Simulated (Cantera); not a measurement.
Feed: 1 mol Al2O3, 3.6 mol BCl3, a varied amount of O2, equilibrated at 0.000480 bar.

Equilibrium computed with Cantera from the NASA thermochemical tables; the gas is ideal and each condensed phase is pure. Candidate condensed phases: Al, AlCl3, Al2O3, B, B2O3; 30 gas species. Mutual solubility and eutectic melting of coexisting phases are not modelled. The tables' values for AlCl2, BCl2 are old estimates. Condensed phases not in the tables: AlOCl, borates and borosilicate glass, alloys, solid solutions and most ternary compounds. Rates play no part.

What condenses at these points (T in °C, n(O2) in mol): (752, 1.4); (702, 0.48); (1052, 6); (952, 4.2); (602, 2.9)?


| T (°C) | n(O2) in mol | condensed phases | Al condensed (%) |
|---|---|---|---|
| 752 | 1.4 | Al2O3 + B2O3 | 35.1 |
| 702 | 0.48 | B2O3 | 0.0 |
| 1052 | 6 | Al2O3 + B2O3 | 100.0 |
| 952 | 4.2 | Al2O3 + B2O3 | 100.0 |
| 602 | 2.9 | Al2O3 + B2O3 | 100.0 |
